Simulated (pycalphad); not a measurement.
An equivalent pycalphad script:

```python
from pycalphad import Database, equilibrium, calculate, variables as v
import numpy as np
db = Database('COST507.tdb')
comps = ['SI', 'ZR', 'VA']
phases = ['BCC_A2', 'DIAMOND_A4', 'HCP_A3', 'LIQUID', 'OMEGA', 'SI2ZR', 'SI2ZR3', 'SI3ZR5', 'SI4ZR5', 'SIZR', 'SIZR2', 'SIZR3']
eq = equilibrium(db, comps, phases, {v.X('ZR'): 0.662, v.T: np.arange(2800, 499, -100), v.P: 101325, v.N: 1}, output=['HM', 'SM'])
```

Source of the numbers: pycalphad with the COST 507 light-alloy database (1999); pressure 1 atm. The data set is of 1999 and partly superseded. Phase fractions are per mole of atoms. Diffusion is slow at the low end, where real alloys seldom reach equilibrium.

Results at three of the temperatures:

```
T = 1000.00 K, P = 101325 Pa, N = 1 mol of atoms
G = -116884 J/mol, H = -59681 J/mol, S = 57.20 J/(mol K)  (SER reference)
chemical potentials (J/mol): Si -192373, Zr -78341
phase             fraction      x(Si)      x(Zr)
SIZR2               0.9300     0.3333     0.6667
SI2ZR3              0.0700     0.4000     0.6000
```

```
T = 600.00 K, P = 101325 Pa, N = 1 mol of atoms
G = -96535 J/mol, H = -70416 J/mol, S = 43.53 J/(mol K)  (SER reference)
chemical potentials (J/mol): Si -185684, Zr -51018
phase             fraction      x(Si)      x(Zr)
SIZR2               0.9300     0.3333     0.6667
SI2ZR3              0.0700     0.4000     0.6000
```

```
T = 500.00 K, P = 101325 Pa, N = 1 mol of atoms
G = -92409 J/mol, H = -72975 J/mol, S = 38.87 J/(mol K)  (SER reference)
chemical potentials (J/mol): Si -185603, Zr -44827
phase             fraction      x(Si)      x(Zr)
SIZR2               0.9300     0.3333     0.6667
SI2ZR3              0.0700     0.4000     0.6000
```

Changes of the phase set, refined by bisection:

```json
[
 {"T (°C)": "2197.4", "phases above": "liquid", "phases below": "liquid + SI2ZR3"},
 {"T (°C)": "2182.3", "phases above": "liquid + SI2ZR3", "phases below": "liquid + SI3ZR5"},
 {"T (°C)": "1927 ± 1", "phases above": "liquid + SI3ZR5", "phases below": "SI3ZR5 + SIZR2"},
 {"T (°C)": "1752.0", "phases above": "SI3ZR5 + SIZR2", "phases below": "SI2ZR3 + SIZR2"}
]
```

Database names, with the compositions (at.%) that they take in these runs: SI3ZR5: Zr 62 Si 38; SIZR2: Zr 67 Si 33; SI2ZR3: Zr 60 Si 40.
